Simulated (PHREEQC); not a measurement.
Solution A (0.0044 mol NaH2PO4 and 0.00013 mol Na2B4O7 per kg of water) is mixed with solution B (7.4 mmol/kgw NaOH and 1.7 mmol/kgw (CH3)4NCl) at 80 °C; shares are by mass of water, 1 kg in all. Oxygen alone is held at its pressure in air (log pO2 = -0.68). CO2 from the air is kept out. The run lets Halite precipitate or redissolve, and no other solid.

All values are PHREEQC results (ion-association model, wateq4f.dat), not measurements.

| share of solution B | pH | H3BO3 (mol/kgw) | H2PO4- (mol/kgw) | HPO4-2 (mol/kgw) | H2BO3- (mol/kgw) |
|---|---|---|---|---|---|
| 0 | 5.79 | 0.000520 | 0.00414 | 0.000261 | 4.66e-7 |
| 0.1 | 6.48 | 0.000466 | 0.00299 | 0.000965 | 2.11e-6 |
| 0.2 | 6.92 | 0.000411 | (withheld) | 0.00167 | (withheld) |
| 0.3 | 7.48 | 0.000348 | 0.000702 | 0.00236 | 1.60e-5 |
| 0.4 | (withheld) | 0.000118 | 2.14e-5 | 0.00259 | 0.000194 |
| 0.5 | 9.70 | 3.01e-5 | 3.83e-6 | 0.00216 | 0.000230 |
| 0.6 | 9.97 | 1.37e-5 | 1.64e-6 | 0.00171 | 0.000194 |
| 0.7 | 10.14 | 7.17e-6 | 8.32e-7 | 0.00127 | 0.000149 |
| 0.8 | 10.26 | 3.66e-6 | 4.16e-7 | 0.000842 | (withheld) |
| 0.9 | (withheld) | (withheld) | 1.66e-7 | 0.000418 | 5.05e-5 |
| 1 | 10.43 | 0 | 0 | 0 | 0 |

Question: What belongs in the gaps?

Answer: 
- 0.2, H2PO4- (mol/kgw): 0.00184
- 0.2, H2BO3- (mol/kgw): 5.15e-6
- 0.4, pH: 9.04
- 0.8, H2BO3- (mol/kgw): 0.000100
- 0.9, pH: 10.35
- 0.9, H3BO3 (mol/kgw): 1.48e-6

(CH3)4N+ isn't in the database: it is added as a free cation with an ion size of 4 Å. H3PO4, which wateq4f.dat lacks, is added to it with the constant of phreeqc.dat. At this temperature some constants are extrapolated from 25 °C, and those without enthalpy data are left unchanged.
